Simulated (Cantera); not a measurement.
A Cantera script and its output.

```python
import numpy as np
import cantera as ct

gas = ct.Solution("gri30.yaml")
gas.TPX = 1100, 830000, {'CH4': 1, 'O2': 3.33, 'N2': 12.5, 'H2O': 0.019}
reactor = ct.IdealGasReactor(gas, energy="on", clone=False)
net = ct.ReactorNet([reactor])
net.rtol, net.atol = 1e-08, 1e-16
show = ['CH4', 'O2', 'H2', 'H2O2', 'CH2CO', 'NO']
times = np.geomspace(8e-06, 0.1, 16)

steps = ct.SolutionArray(gas, extra=["t"])
rows = []
print(f"{'t/s':>10s}{'T/K':>9s}{'P/Pa':>11s}" + "".join(f"{s:>11s}" for s in show))
for t in times:
    while net.time < t:
        t_next = net.step()
        steps.append(gas.state, t=t_next)
    rows.append([np.interp(t, steps.t, y) for y in (steps.T, steps.P, *steps(*show).X.T)])
    print(f"{t:10.3e}{rows[-1][0]:9.1f}{rows[-1][1]:11.4g}" + "".join(f"{x:11.3e}" for x in rows[-1][2:]))
rate = np.gradient(steps.T, steps.t)
print("integrator steps:", len(steps.t))
if steps.T.max() > steps.T[0] + 200:
    print(f"time of steepest temperature rise: {steps.t[rate.argmax()]:.4e} s")
gas.TPX = 1100, 830000, {'CH4': 1, 'O2': 3.33, 'N2': 12.5, 'H2O': 0.019}
gas.equilibrate("UV")
print(f"equilibrium (UV): T = {gas.T:.1f} K  " + "  ".join(f"{s} {gas[s].X[0]:.3e}" for s in show))
```

Output:

```
       t/s      T/K       P/Pa        CH4         O2         H2       H2O2      CH2CO         NO
 8.000e-06   1100.0    8.3e+05  5.935e-02  1.976e-01  2.491e-12  2.100e-11  4.645e-25  4.184e-23
 1.500e-05   1100.0    8.3e+05  5.935e-02  1.976e-01  7.422e-12  7.240e-11  1.173e-23  1.481e-22
 2.814e-05   1100.0    8.3e+05  5.935e-02  1.976e-01  2.409e-11  2.486e-10  3.123e-22  5.296e-22
 5.278e-05   1100.0    8.3e+05  5.935e-02  1.976e-01  8.413e-11  8.368e-10  8.421e-21  1.916e-21
 9.899e-05   1100.0    8.3e+05  5.935e-02  1.976e-01  3.144e-10  2.704e-09  2.188e-19  7.053e-21
 1.857e-04   1100.0    8.3e+05  5.935e-02  1.976e-01  1.297e-09  8.207e-09  6.532e-18  2.730e-20
 3.482e-04   1100.0    8.3e+05  5.935e-02  1.976e-01  6.108e-09  2.238e-08  2.350e-16  1.158e-19
 6.531e-04   1100.0    8.3e+05  5.935e-02  1.976e-01  3.340e-08  5.223e-08  1.071e-14  5.725e-19
 1.225e-03   1100.0    8.3e+05  5.934e-02  1.976e-01  1.799e-07  9.987e-08  4.149e-13  3.072e-18
 2.297e-03   1100.2  8.301e+05  5.933e-02  1.976e-01  7.262e-07  1.631e-07  7.228e-12  1.286e-17
 4.309e-03   1100.5  8.304e+05  5.928e-02  1.976e-01  2.569e-06  3.012e-07  7.984e-11  4.622e-17
 8.081e-03   1101.8  8.313e+05  5.912e-02  1.975e-01  1.130e-05  8.331e-07  1.208e-09  2.262e-16
 1.516e-02   1117.7  8.435e+05  5.739e-02  1.959e-01  1.670e-04  1.321e-05  1.908e-07  1.024e-14
 2.843e-02   2550.5  1.932e+06  6.538e-18  7.092e-02  7.489e-04  1.057e-06  5.552e-20  1.409e-02
 5.332e-02   2550.5  1.932e+06  6.537e-18  7.091e-02  7.489e-04  1.057e-06  5.551e-20  1.410e-02
 1.000e-01   2550.5  1.932e+06  6.537e-18  7.091e-02  7.489e-04  1.057e-06  5.551e-20  1.410e-02
integrator steps: 2393
time of steepest temperature rise: 1.7091e-02 s
equilibrium (UV): T = 2550.5 K  CH4 9.330e-18  O2 7.091e-02  H2 7.489e-04  H2O2 1.057e-06  CH2CO 7.569e-20  NO 1.410e-02
```

Cantera simulation using GRI-Mech 3.0 (53 species, 325 reactions); the numbers are that mechanism's predictions, not measurements.
